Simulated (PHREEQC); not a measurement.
PHREEQC input (ion-association model, phreeqc.dat):

```
SOLUTION 1
  temp 25
  pressure 50
  units mmol/kgw
  pH 7 charge
  F 44.8
  Si 1.8
  N(-3) 3.6
  Cl 0.084
  Li 0.41
END
```

Output (species under 1e-08 mol/kgw left out):

```
Initial solution 1.

-----------------------------Solution composition------------------------------

	Elements           Molality       Moles

	Cl                8.400e-05   8.400e-05
	F                 4.480e-02   4.480e-02
	Li                4.100e-04   4.100e-04
	N(-3)             3.600e-03   3.600e-03
	Si                1.800e-03   1.800e-03

----------------------------Description of solution----------------------------

                                       pH  =   2.345      Charge balance
                                       pe  =   4.000
    Specific Conductance (µS/cm,  25°C)  = 2127
                        Density (g/cm³)  =   0.99975
                               Volume (L)  =   1.00126
                        Activity of water  =   0.999
                 Ionic strength (mol/kgw)  =   1.077e-02
                       Mass of water (kg)  =   1.000e+00
                 Total alkalinity (eq/kg)  =  -4.087e-02
                       Temperature (°C)  =  25.00
                           Pressure (atm)  = 50.00
                  Electrical balance (eq)  =  -9.517e-14
 Percent error, 100*(Cat-|An|)/(Cat+|An|)  =  -0.00
                               Iterations  =  11
                                  Total H  = 1.110605e+02
                                  Total O  = 5.550622e+01

----------------------------Distribution of species----------------------------

                                               Log       Log       Log    mole V
   Species          Molality    Activity  Molality  Activity     Gamma  cm³/mol

   H+              4.960e-03   4.520e-03    -2.304    -2.345    -0.040      0.00
   H2O             5.551e+01   9.992e-01     1.744    -0.000     0.000     18.03
Cl            8.400e-05
   Cl-             8.400e-05   7.542e-05    -4.076    -4.123    -0.047     18.17
F             4.480e-02
   HF              2.821e-02   2.828e-02    -1.550    -1.549     0.001     12.60
   F-              4.780e-03   4.288e-03    -2.321    -2.368    -0.047     -1.11
   SiF6-2          1.800e-03   1.188e-03    -2.745    -2.925    -0.180     42.67
   HF2-            5.065e-04   4.554e-04    -3.295    -3.342    -0.046     22.14
Li            4.100e-04
   Li+             4.100e-04   3.706e-04    -3.387    -3.431    -0.044     -1.21
N(-3)         3.600e-03
   NH4+            3.600e-03   3.218e-03    -2.444    -2.492    -0.049     18.11
Si            1.800e-03
   SiF6-2          1.800e-03   1.188e-03    -2.745    -2.925    -0.180     42.67

------------------------------Saturation indices-------------------------------

  Phase               SI** log IAP   log K(298 K,  50 atm)

  Chalcedony       -5.91     -9.46   -3.55  SiO2
  H2(g)           -12.74    -15.86   -3.13  H2
  H2O(g)           -1.49     -0.00    1.49  H2O
  NH3(g)          -11.17     -9.40    1.77  NH3
  O2(g)           -57.78    -60.70   -2.92  O2
  Quartz           -5.48     -9.46   -3.97  SiO2
  SiO2(a)          -6.73     -9.46   -2.73  SiO2

**For a gas, SI = log10(fugacity). Fugacity = pressure * phi / 1 atm.
  For ideal gases, phi = 1.
```

No solid was allowed to form. Under pressure, the constants of complexes without a molar volume in the database are unreliable. SiF6-2 is the database's only silicon fluoride. Rows of some solids may be left out of the saturation table. The pe isn't typed and stays at its default of 4, so the indices of metals, sulfur and redox gases mean little. The printed conductance leaves out ions that have no diffusion coefficient in the database. Solids without a molar volume get a wrong pressure term in the table.
